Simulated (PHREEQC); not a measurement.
HCl is added in steps, without added water, to 1 kg of water holding 0.0015 mol/kgw HF, 0.00047 mol/kgw NH4F, 0.00087 mol/kgw (NH4)2SiF6 and 8.3e-05 mol/kgw H2SO4, at 25 °C. O2 is buffered at 0.21 atm. CO2 from the air is kept out. Solids allowed: SiO2(a). Others were left out.

Base run: PHREEQC, ion-association model, wateq4f.dat. Each further column changes one thing. The table gives HSO4- (mol/kgw).

| HCl added (mol) | base | (NH4)2SiF6 from 0.00087 to 0.000435 mol/kgw | HF left out | H2SO4 replaced by Li2SO4 at the same molality | no solid may form |
|---|---|---|---|---|---|
| 0 | 4.63e-6 | 4.70e-6 | 3.17e-6 | 4.18e-6 | 4.63e-6 |
| 0.0012 | 8.28e-6 | 8.59e-6 | 6.62e-6 | [?] | 8.28e-6 |
| 0.0018 | 1.03e-5 | 1.07e-5 | 8.66e-6 | 9.68e-6 | 1.03e-5 |
| 0.003 | 1.42e-5 | 1.47e-5 | [?] | 1.36e-5 | 1.42e-5 |
| 0.0036 | 1.60e-5 | 1.66e-5 | 1.47e-5 | 1.55e-5 | 1.60e-5 |
| 0.0048 | 1.95e-5 | 2.01e-5 | 1.84e-5 | 1.90e-5 | 1.95e-5 |
| 0.0054 | 2.11e-5 | 2.17e-5 | 2.00e-5 | 2.06e-5 | 2.11e-5 |
| 0.0066 | 2.40e-5 | 2.46e-5 | 2.31e-5 | 2.35e-5 | 2.40e-5 |
| 0.0072 | 2.53e-5 | 2.60e-5 | 2.45e-5 | 2.49e-5 | 2.53e-5 |
| 0.0084 | 2.78e-5 | 2.85e-5 | 2.71e-5 | 2.74e-5 | 2.78e-5 |
| 0.009 | 2.89e-5 | 2.96e-5 | 2.83e-5 | 2.86e-5 | 2.89e-5 |
| 0.0102 | 3.11e-5 | 3.17e-5 | 3.05e-5 | [?] | 3.11e-5 |
| 0.0108 | 3.21e-5 | 3.27e-5 | 3.15e-5 | 3.17e-5 | 3.21e-5 |
| 0.012 | 3.39e-5 | 3.45e-5 | 3.34e-5 | 3.36e-5 | 3.39e-5 |

**Question.** Fill in the missing entries.

**Answer.** 
- 0.0012, H2SO4 replaced by Li2SO4 at the same molality: 7.71e-6
- 0.003, HF left out: 1.28e-5
- 0.0102, H2SO4 replaced by Li2SO4 at the same molality: 3.07e-5

SiF6-2 is the database's only silicon fluoride.
